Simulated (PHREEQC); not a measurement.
Part of a PHREEQC output (ion-association model, wateq4f.dat) (species under 1e-09 mol/kgw left out):

```
Initial solution 1.

-----------------------------Solution composition------------------------------

	Elements           Molality       Moles

	As(5)             2.300e-04   2.300e-04
	Cl                9.800e-04   9.800e-04
	F                 8.000e-03   8.000e-03
	Mn(2)             2.000e-02   2.000e-02
	Na                8.980e-03   8.980e-03
	S(6)              2.000e-02   2.000e-02

----------------------------Description of solution----------------------------

                                       pH  =   4.676      Charge balance
                                       pe  =   4.000
                        Activity of water  =   0.999
                 Ionic strength (mol/kgw)  =   6.285e-02
                       Mass of water (kg)  =   1.000e+00
                 Total alkalinity (eq/kg)  =  -2.300e-04
                       Temperature (°C)  =  25.00
                  Electrical balance (eq)  =  -1.388e-17
 Percent error, 100*(Cat-|An|)/(Cat+|An|)  =  -0.00
                               Iterations  =   8
                                  Total H  = 1.110131e+02
                                  Total O  = 5.558714e+01

----------------------------Distribution of species----------------------------

                                               Log       Log       Log    mole V
   Species          Molality    Activity  Molality  Activity     Gamma  cm³/mol

   H+              2.497e-05   2.109e-05    -4.602    -4.676    -0.073      0.00
   H2O             5.551e+01   9.991e-01     1.744    -0.000     0.000     18.07
As(5)         2.300e-04
   H2AsO4-         2.278e-04   1.841e-04    -3.642    -3.735    -0.093     (0)
   HAsO4-2         1.417e-06   6.038e-07    -5.849    -6.219    -0.370     (0)
   H3AsO4          7.634e-07   7.745e-07    -6.117    -6.111     0.006     (0)
Cl            9.800e-04
   Cl-             9.566e-04   7.628e-04    -3.019    -3.118    -0.098     (0)
   MnCl+           2.338e-05   1.898e-05    -4.631    -4.722    -0.091     (0)
   MnCl2           6.228e-09   6.319e-09    -8.206    -8.199     0.006     (0)
F             8.000e-03
   F-              7.471e-03   5.944e-03    -2.127    -2.226    -0.099     (0)
   MnF+            3.094e-04   2.511e-04    -3.510    -3.600    -0.091     (0)
   HF              1.853e-04   1.880e-04    -3.732    -3.726     0.006     (0)
   NaF             2.377e-05   2.412e-05    -4.624    -4.618     0.006     (0)
   HF2-            5.389e-06   4.288e-06    -5.268    -5.368    -0.099     (0)
   H2F2            9.079e-08   9.212e-08    -7.042    -7.036     0.006     (0)
Mn(2)         2.000e-02
   Mn+2            1.343e-02   6.106e-03    -1.872    -2.214    -0.342     (0)
   MnSO4           6.236e-03   6.327e-03    -2.205    -2.199     0.006     (0)
   MnF+            3.094e-04   2.511e-04    -3.510    -3.600    -0.091     (0)
   MnCl+           2.338e-05   1.898e-05    -4.631    -4.722    -0.091     (0)
   MnOH+           9.160e-09   7.436e-09    -8.038    -8.129    -0.091     (0)
   MnCl2           6.228e-09   6.319e-09    -8.206    -8.199     0.006     (0)
Na            8.980e-03
   Na+             8.704e-03   7.051e-03    -2.060    -2.152    -0.091     (0)
   NaSO4-          2.524e-04   2.059e-04    -3.598    -3.686    -0.089     (0)
   NaF             2.377e-05   2.412e-05    -4.624    -4.618     0.006     (0)
S(6)          2.000e-02
   SO4-2           1.350e-02   5.827e-03    -1.870    -2.235    -0.365     (0)
   MnSO4           6.236e-03   6.327e-03    -2.205    -2.199     0.006     (0)
   NaSO4-          2.524e-04   2.059e-04    -3.598    -3.686    -0.089     (0)
   HSO4-           1.481e-05   1.195e-05    -4.829    -4.923    -0.093     (0)

------------------------------Saturation indices-------------------------------

  Phase               SI** log IAP   log K(298 K,   1 atm)

  As2O5(cr)       -20.45    -12.22    8.23  As2O5
  Birnessite      -19.11     24.49   43.60  MnO2
  H2(g)           -17.35    -20.50   -3.15  H2
  H2O(g)           -1.51     -0.00    1.51  H2O
  Halite           -6.85     -5.27    1.58  NaCl
  Hausmannite     -22.27     38.76   61.03  Mn3O4
  Manganite        -9.53     15.81   25.34  MnOOH
  Mirabilite       -5.43     -6.54   -1.11  Na2SO4:10H2O
  Mn3(AsO4)2:8H2O  -4.32    -33.03  -28.71  Mn3(AsO4)2:8H2O
  MnCl2:4H2O      -11.16     -8.45    2.71  MnCl2:4H2O
  MnSO4            -7.12     -4.45    2.67  MnSO4
  Nsutite         -18.08     24.49   42.56  MnO2
  O2(g)           -48.48    -51.38   -2.89  O2
  Pyrochroite      -8.06      7.14   15.20  Mn(OH)2
  Pyrolusite      -16.89     24.49   41.38  MnO2
  Thenardite       -6.36     -6.54   -0.18  Na2SO4

**For a gas, SI = log10(fugacity). Fugacity = pressure * phi / 1 atm.
  For ideal gases, phi = 1.
```

Q: What share of the Cl does its main species hold, and what mean charge does dissolved Cl carry?

A: Cl- holds 98 % of the Cl; over all its species the charge per Cl is -0.95.

This is a speciation only: nothing precipitates in the calculation. The database has no arsenate complexes of Mn. Rows of some solids may be left out of the saturation table. The pe isn't typed and stays at its default of 4, so the indices of metals, sulfur and redox gases mean little.
